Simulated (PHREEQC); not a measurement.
PHREEQC input (ion-association model, phreeqc.dat):

```
SOLUTION 1
  temp 25
  units mol/kgw
  pH 7 charge
  S(6) 0.084
  Zn 0.025
  Cl 0.001
  Na 0.001
  Mn(2) 0.059
END
```

Output (species under 1e-12 mol/kgw left out):

```
Initial solution 1.

-----------------------------Solution composition------------------------------

	Elements           Molality       Moles

	Cl                1.000e-03   1.000e-03
	Mn(2)             5.900e-02   5.900e-02
	Na                1.000e-03   1.000e-03
	S(6)              8.400e-02   8.400e-02
	Zn                2.500e-02   2.500e-02

----------------------------Description of solution----------------------------

                                       pH  =   5.854      Charge balance
                                       pe  =   4.000
    Specific Conductance (µS/cm,  25°C)  = 7378
                        Density (g/cm³)  =   1.00945
                               Volume (L)  =   1.00352
                        Activity of water  =   0.998
                 Ionic strength (mol/kgw)  =   1.833e-01
                       Mass of water (kg)  =   1.000e+00
                 Total alkalinity (eq/kg)  =   9.019e-16
                       Temperature (°C)  =  25.00
                  Electrical balance (eq)  =   4.156e-12
 Percent error, 100*(Cat-|An|)/(Cat+|An|)  =   0.00
                               Iterations  =   8
                                  Total H  = 1.110124e+02
                                  Total O  = 5.584222e+01

----------------------------Distribution of species----------------------------

                                               Log       Log       Log    mole V
   Species          Molality    Activity  Molality  Activity     Gamma  cm³/mol

   H+              1.749e-06   1.401e-06    -5.757    -5.854    -0.096      0.00
   OH-             1.010e-08   7.210e-09    -7.996    -8.142    -0.146     -3.53
   H2O             5.551e+01   9.978e-01     1.744    -0.001     0.000     18.07
Cl            1.000e-03
   Cl-             9.480e-04   6.845e-04    -3.023    -3.165    -0.141     18.44
   MnCl+           4.292e-05   3.195e-05    -4.367    -4.496    -0.128     -2.88
   ZnCl+           8.957e-06   6.493e-06    -5.048    -5.188    -0.140    -14.32
   ZnOHCl          5.454e-08   5.690e-08    -7.263    -7.245     0.018     (0)
   MnCl2           9.152e-09   9.547e-09    -8.038    -8.020     0.018     85.89
   ZnCl2           4.461e-09   4.654e-09    -8.351    -8.332     0.018    102.03
   ZnCl3-          4.931e-12   3.574e-12   -11.307   -11.447    -0.140     15.94
   MnCl3-          2.418e-12   1.800e-12   -11.617   -11.745    -0.128     44.18
Mn(2)         5.900e-02
   Mn+2            3.411e-02   1.146e-02    -1.467    -1.941    -0.474    -17.62
   MnSO4           2.485e-02   2.592e-02    -1.605    -1.586     0.018     22.54
   MnCl+           4.292e-05   3.195e-05    -4.367    -4.496    -0.128     -2.88
   MnOH+           2.818e-07   2.098e-07    -6.550    -6.678    -0.128     (0)
   MnCl2           9.152e-09   9.547e-09    -8.038    -8.020     0.018     85.89
   MnCl3-          2.418e-12   1.800e-12   -11.617   -11.745    -0.128     44.18
Na            1.000e-03
   Na+             9.400e-04   7.070e-04    -3.027    -3.151    -0.124     -0.95
   NaSO4-          5.999e-05   4.508e-05    -4.222    -4.346    -0.124     17.37
S(6)          8.400e-02
   SO4-2           4.215e-02   1.272e-02    -1.375    -1.895    -0.520     16.01
   MnSO4           2.485e-02   2.592e-02    -1.605    -1.586     0.018     22.54
   ZnSO4           1.008e-02   1.051e-02    -1.997    -1.978     0.018     21.71
   Zn(SO4)2-2      3.433e-03   1.087e-03    -2.464    -2.964    -0.499    -10.28
   NaSO4-          5.999e-05   4.508e-05    -4.222    -4.346    -0.124     17.37
   HSO4-           2.310e-06   1.733e-06    -5.636    -5.761    -0.125     40.64
Zn            2.500e-02
   Zn+2            1.148e-02   3.524e-03    -1.940    -2.453    -0.513    -24.51
   ZnSO4           1.008e-02   1.051e-02    -1.997    -1.978     0.018     21.71
   Zn(SO4)2-2      3.433e-03   1.087e-03    -2.464    -2.964    -0.499    -10.28
   ZnCl+           8.957e-06   6.493e-06    -5.048    -5.188    -0.140    -14.32
   ZnOH+           3.669e-06   2.752e-06    -5.435    -5.560    -0.125     (0)
   ZnOHCl          5.454e-08   5.690e-08    -7.263    -7.245     0.018     (0)
   Zn(OH)2         2.158e-08   2.251e-08    -7.666    -7.648     0.018     (0)
   ZnCl2           4.461e-09   4.654e-09    -8.351    -8.332     0.018    102.03
   ZnCl3-          4.931e-12   3.574e-12   -11.307   -11.447    -0.140     15.94

------------------------------Saturation indices-------------------------------

  Phase               SI** log IAP   log K(298 K,   1 atm)

  H2(g)           -19.76    -22.86   -3.10  H2
  H2O(g)           -1.50     -0.00    1.50  H2O
  Halite           -7.89     -6.32    1.57  NaCl
  Hausmannite     -12.03     49.00   61.03  Mn3O4
  Manganite        -5.72     19.62   25.34  MnOOH
  O2(g)           -43.78    -46.67   -2.89  O2
  Pyrochroite      -5.44      9.76   15.20  Mn(OH)2
  Pyrolusite      -11.91     29.47   41.38  MnO2:H2O
  Zn(OH)2(e)       -2.25      9.25   11.50  Zn(OH)2

**For a gas, SI = log10(fugacity). Fugacity = pressure * phi / 1 atm.
  For ideal gases, phi = 1.
```

This is a speciation only: nothing precipitates in the calculation. Rows of some solids may be left out of the saturation table. The pe isn't typed and stays at its default of 4, so the indices of metals, sulfur and redox gases mean little. The printed conductance leaves out ions that have no diffusion coefficient in the database.
